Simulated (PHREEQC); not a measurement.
**Acid mine or pickling water**

A made-up water analysis in mg/kgw, 25 °C, pH 3.22:

```tsv
constituent	mg/kgw
Na	2250
K	102
Ca	586
Mg	79.6
Cl	1730
S(6) as SO4	4430
Mn(2)	34.9
```

Cl is adjusted to close the charge balance.
Valence states are taken as typed.

Computed with PHREEQC (Pitzer model, pitzer.dat).

Q: Give the saturation index SI = log(IAP/K) of Arcanite (K2SO4), Kieserite (MgSO4:H2O), Hexahydrite (MgSO4:6H2O), before anything precipitates. Which could form?

A: Arcanite -5.58; Kieserite -4.84; Hexahydrite -3.55. All of them are undersaturated. (pH 3.22.)

A positive SI says that a solid can form, not how fast.
